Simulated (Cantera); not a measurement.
An isothermal, constant-pressure homogeneous reactor starts with 71.7 % CH4, 26.5 % CO2, 1.79 % N2, at 1498 K and 8.68 atm.

Cantera simulation using GRI-Mech 3.0 (53 species, 325 reactions); the numbers are that mechanism's predictions, not measurements. GRI-Mech 3.0 stops at C3 and has no aromatics, soot or wall deposition, so with more carbon than oxygen in the feed, carbon stays in small species such as C2H2 where larger ones or solid carbon would form.

Question: Predict: x(CH4) at 50.0 s; x(CO2) at 50.0 s; x(CH2CO) at 50.0 s; x(C2H6) at 50.0 s; x(H2O) at 50.0 s.

Answer: 
| Quantity | Value |
|---|---|
| x(CH4) at 50.0 s | 0.235 (gas-phase equilibrium 0.223) |
| x(CO2) at 50.0 s | 0.00321 (gas-phase equilibrium 1.07e-5) |
| x(CH2CO) at 50.0 s | 3.78e-6 (gas-phase equilibrium 3.38e-6) |
| x(C2H6) at 50.0 s | 0.000481 (gas-phase equilibrium 0.000415) |
| x(H2O) at 50.0 s | 0.00986 (gas-phase equilibrium 3.37e-5) |
